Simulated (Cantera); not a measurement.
A freely propagating, adiabatic, planar premixed flame of C2H6 : O2 : N2 = 1 : 4.73 : 13.2 (molar parts), equivalence ratio 0.74, unburnt at 598 K and 3.90 bar; mixture-averaged transport, grid criteria slope 0.08 and curve 0.16, no radiation.

Model: GRI-Mech 3.0 (53 species, 325 reactions), integrated in Cantera. Burning velocities carry a grid error of a few per cent, more on coarse grids.

Q: Predict: laminar burning velocity; thermal thickness; peak x(C2H); peak x(CO); peak x(H2); peak x(C2H4).

A: 
| Item | Result |
|---|---|
| laminar burning velocity | 119 cm/s |
| thermal thickness | 0.0808 mm |
| peak x(C2H) | 1.48e-6 |
| peak x(CO) | 0.0530 |
| peak x(H2) | 0.0116 |
| peak x(C2H4) | 0.00621 |
